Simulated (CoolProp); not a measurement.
A single-stage vapour-compression cycle with CF3OCH3 (HFE-143m): evaporating at 317.15 K (dew point), condensing at 349.15 K (bubble point), superheat 0 K, subcooling 5 K, compressor efficiency 0.85, no pressure losses. Each further row changes one setting.

Computed with CoolProp (reference Helmholtz-energy equation of state, Akasaka 2012).

```json
[
 {"case": "as stated", "cooling COP": "6.65", "pressure ratio": "2.11", "discharge temperature (K)": "352.1", "refrigerating effect (kJ/kg)": "116", "volumetric capacity (kJ/m³)": "5430"},
 {"case": "evaporating temperature 322.15 K", "cooling COP": "8.25", "pressure ratio": "1.86", "discharge temperature (K)": "351.8", "refrigerating effect (kJ/kg)": "___", "volumetric capacity (kJ/m³)": "6350"},
 {"case": "condensing temperature 344.15 K", "cooling COP": "8.29", "pressure ratio": "1.89", "discharge temperature (K)": "346.5", "refrigerating effect (kJ/kg)": "124", "volumetric capacity (kJ/m³)": "5830"},
 {"case": "subcooling 10 K", "cooling COP": "7.16", "pressure ratio": "2.11", "discharge temperature (K)": "352.1", "refrigerating effect (kJ/kg)": "124", "volumetric capacity (kJ/m³)": "___"},
 {"case": "superheat 10 K", "cooling COP": "6.79", "pressure ratio": "2.11", "discharge temperature (K)": "361.0", "refrigerating effect (kJ/kg)": "___", "volumetric capacity (kJ/m³)": "5600"},
 {"case": "compressor efficiency 0.75", "cooling COP": "5.87", "pressure ratio": "2.11", "discharge temperature (K)": "353.6", "refrigerating effect (kJ/kg)": "116", "volumetric capacity (kJ/m³)": "5430"}
]
```

Task: Complete the blanks.

Result: 
- evaporating temperature 322.15 K, refrigerating effect (kJ/kg): 118
- subcooling 10 K, volumetric capacity (kJ/m³): 5840
- superheat 10 K, refrigerating effect (kJ/kg): 128
